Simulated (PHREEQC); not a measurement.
KOH is added in steps, without added water, to 1 kg of water holding 0.0057 mol HF, 0.00056 mol NH4HF2 and 0.0014 mol H4SiO4, at 25 °C. Oxygen alone is held at its pressure in air (log pO2 = -0.68). CO2 from the air is kept out. Precipitation was switched off in this run.

Base run: PHREEQC, ion-association model, phreeqc.dat. Each further column changes one thing. The table gives HF (mol/kgw).

```csv
KOH added (mol),base,HF from 0.0057 to 0.00855 mol/kgw,NH4HF2 from 0.00056 to 0.00028 mol/kgw,0.0062 mol/kgw H3PO4 added,solids may form
0,0.00160,0.00221,?,0.00222,0.00182
0.0015,0.00117,0.00180,0.00115,0.00206,0.00136
0.00225,0.000940,0.00154,0.000925,0.00197,0.00112
0.00375,0.000576,0.00102,0.000557,0.00177,0.000744
0.0045,0.000446,0.000812,0.000423,0.00166,0.000595
0.006,0.000168,0.000528,1.60e-7,0.00140,0.000202
0.0075,1.38e-9,?,4.53e-10,0.00108,7.01e-10
0.00825,3.29e-10,0.000256,1.33e-10,0.000901,3.29e-10
0.00975,6.54e-11,6.68e-9,4.48e-11,0.000585,6.54e-11
0.0105,4.49e-11,1.46e-9,3.33e-11,?,4.49e-11
0.012,2.74e-11,1.44e-10,2.20e-11,0.000224,2.74e-11
```

Problem. Some entries are withheld; supply them.

Solution. 
- 0, NH4HF2 from 0.00056 to 0.00028 mol/kgw: 0.00157
- 0.0075, HF from 0.0057 to 0.00855 mol/kgw: 0.000343
- 0.0105, 0.0062 mol/kgw H3PO4 added: 0.000462

In at least one series the solution becomes supersaturated in solids that the run did not let form, among them Chalcedony. SiF6-2 is the database's only silicon fluoride. Solids allowed in the column 'solids may form': Chalcedony.
